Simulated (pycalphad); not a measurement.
CALPHAD calculation (pycalphad, COST 507 light-alloy database (1999)), 1 atm. No gas phase is included, though pure Mn would boil below 2350 K. The database dates from 1999; later assessments differ in places, in temperatures and in the compounds included. Kinetics are ignored, which matters at the lower temperatures.

Molar enthalpy of Mn-67.9Si (at.%) in equilibrium (SER reference):

```json
[
 {"T (K)": "2350", "H (kJ/mol)": "77.20", "phases": "liquid"},
 {"T (K)": "2250", "H (kJ/mol)": "73.82", "phases": "liquid"},
 {"T (K)": "2150", "H (kJ/mol)": "70.43", "phases": "liquid"},
 {"T (K)": "2050", "H (kJ/mol)": "67.04", "phases": "liquid"},
 {"T (K)": "1950", "H (kJ/mol)": "63.65", "phases": "liquid"},
 {"T (K)": "1850", "H (kJ/mol)": "60.27", "phases": "liquid"},
 {"T (K)": "1750", "H (kJ/mol)": "56.88", "phases": "liquid"},
 {"T (K)": "1650", "H (kJ/mol)": "53.49", "phases": "liquid"},
 {"T (K)": "1550", "H (kJ/mol)": "50.09", "phases": "liquid"},
 {"T (K)": "1450", "H (kJ/mol)": "46.70", "phases": "liquid"},
 {"T (K)": "1350", "H (kJ/mol)": "7.69", "phases": "MN11SI19 + diamond (Si)"},
 {"T (K)": "1250", "H (kJ/mol)": "4.95", "phases": "MN11SI19 + diamond (Si)"},
 {"T (K)": "1150", "H (kJ/mol)": "2.29", "phases": "MN11SI19 + diamond (Si)"},
 {"T (K)": "1050", "H (kJ/mol)": "-0.27", "phases": "MN11SI19 + diamond (Si)"},
 {"T (K)": "950", "H (kJ/mol)": "-2.75", "phases": "MN11SI19 + diamond (Si)"},
 {"T (K)": "850", "H (kJ/mol)": "-5.15", "phases": "MN11SI19 + diamond (Si)"},
 {"T (K)": "750", "H (kJ/mol)": "-7.48", "phases": "MN11SI19 + diamond (Si)"},
 {"T (K)": "650", "H (kJ/mol)": "-9.75", "phases": "MN11SI19 + diamond (Si)"},
 {"T (K)": "550", "H (kJ/mol)": "-11.98", "phases": "MN11SI19 + diamond (Si)"}
]
```

Cooling from 1450 K to 1350 K, across the freezing range, releases 39.0 kJ/mol, or 1060 J/g. The slope is 34 J/(mol K) in the liquid and 27 J/(mol K) just below the solidus, where it includes any heat of precipitation. Liquidus 1425 K, solidus 1417 K. Changes were sought between steps of 100 K, so a narrower field can be missed.

Database names, with the compositions (at.%) that they take in these runs: MN11SI19: Si 63 Mn 37.
